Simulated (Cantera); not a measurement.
What does this Cantera script print?

```python
import numpy as np
import cantera as ct

gas_names = [...]  # 95 gases of nasa_gas.yaml made of C, F, H
cond_names = """
    C(gr) C6H6(L) C7H8(L) C8H18(L),n-octa
""".split()


# ... load() reads the species with a 1 bar reference pressure and builds the phases ...
atoms = {
    'C2F6': {'C': 2, 'F': 6},
    'CH4': {'C': 1, 'H': 4},
    'H2': {'H': 2},
}
top_T = {'C(gr)': 4500}  # K; cautious upper limits of use, not melting points


# ... equilibrate(T, P, feed) seeds the gas with the atoms and calls Mixture.equilibrate('TP', solver="vcs", rtol=1e-11, max_steps=5000) ...
results = []
feed = {'C2F6': 1, 'CH4': 0.18, 'H2': 0.11}  # mol
T = 2423.15  # K
P = 37  # Pa
mix = equilibrate(T, P, feed)
results.append((T, P, feed, dict(zip(mix.species_names, mix.species_moles))))
print(gas.report(threshold=1e-06))
for i in range(1, mix.n_phases):
    print(f"{mix.phase(i).name:16s} {mix.phase_moles(i):12.5e} mol")
```

Output:

```
       temperature   2423.2 K
          pressure   37 Pa
           density   3.8125e-05 kg/m^3
  mean mol. weight   20.76 kg/kmol
   phase of matter   gas

                          1 kg             1 kmol
                     ---------------   ---------------
          enthalpy        3.2261e+06        6.6973e+07  J
   internal energy        2.2556e+06        4.6826e+07  J
           entropy             13929        2.8916e+05  J/K
    Gibbs function       -3.0526e+07       -6.3372e+08  J
 heat capacity c_p            1211.7             25155  J/K
 heat capacity c_v            811.19             16840  J/K

                      mass frac. Y      mole frac. X     chem. pot. / RT
                     ---------------   ---------------   ---------------
                 C        8.7478e-05         0.0001512           -3.1909
                CF          0.029508          0.019755             -29.7
               CF2           0.10527          0.043701            -56.21
               CF3        0.00020292        6.1047e-05           -82.719
               CF4        7.6797e-05        1.8116e-05           -109.23
                C2        4.1064e-05        3.5488e-05           -6.3817
              C2F2         9.682e-06        3.2409e-06             -59.4
                C3        0.00067818        0.00039072           -9.5726
                 F           0.70693           0.77248           -26.509
                 H        1.4828e-05        0.00030539           -22.019
                HF           0.15718            0.1631           -48.528
     [  +84 minor]         3.645e-06        1.5906e-06

C(gr)             1.80642e+00 mol
```

Cantera equilibrium calculation (NASA polynomials, part measured and part estimated; ideal gas, pure solids and liquids). The feed counts by its element totals alone.
